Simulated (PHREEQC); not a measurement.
Dissolve 0.00046 mol Na2S, 3.7e-06 mol NaHCO3 and 0.00075 mol MnCl2 per kg of water at 25 °C. Closed to the air; pH follows from the charge balance.

Model: ion-association model, wateq4f.dat, run in PHREEQC.

Question: Give the saturation index SI = log(IAP/K) of MnS(Green) (MnS), Pyrochroite (Mn(OH)2), Rhodochrosite (MnCO3), before anything precipitates. Which could form?

Answer: MnS(Green) -0.23; Pyrochroite +2.05; Rhodochrosite +0.77. Supersaturated: Pyrochroite, Rhodochrosite. (pH 10.32.)
